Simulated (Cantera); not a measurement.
Charge: 1 mol Ti(OiPr)₄, a varied amount of N₂, 1.1 mol H₂, equilibrated at 1500 Pa.

These are equilibrium values from Cantera (NASA tables, ideal gas, pure condensed phases), not measurements of a reactor. Candidate condensed phases: C, C₆H₆, C₇H₈, C₈H₁₈, H₂O, Ti, TiC, TiN, TiO, TiO₂, Ti₂O₃, Ti₃O₅, Ti₄O₇; 139 gas species. The feed counts by its element totals alone. Mutual solubility and eutectic melting of coexisting phases are not modelled. TiN, TiC: taken at fixed stoichiometry. Condensed phases not in the tables: solid solutions among these carbides, nitrides and lower oxides. Rates play no part.

Stable condensed phases, one row left out:

```
T in °C \ n(N₂) in mol
         0.24 0.47 0.92  1.8  3.5  6.8   13   26
   2000     A    A    A    A    A    A    A    A
   1900     A    A    A    A    A    A    A    A
   1800     A    A    A    A    A    A    A    A
   1700     A    A    A    A    A    A    A    A
   1600     A    A    A    A    A    A    A    A
   1500     A    A    A    A    A    A    A    A
   1400     A    A    A    A    A    A    A    A
   1300     A    A    A    A    A    A    A    A
   1200     A    A    A    A    A    A    B    B
   1000     C    C    B    B    B    B    B    B
    900     D    E    E    B    B    B    B    B
```

A: C + TiC; B: C + TiN; C: C + TiC + TiN; D: C + Ti₃O₅; E: C + TiN + Ti₃O₅.

### Question
Give the row for 1100 °C.

### Answer
0.24: C + TiC; 0.47: C + TiC; 0.92: C + TiC; 1.8: C + TiN; 3.5: C + TiN; 6.8: C + TiN; 13: C + TiN; 26: C + TiN.
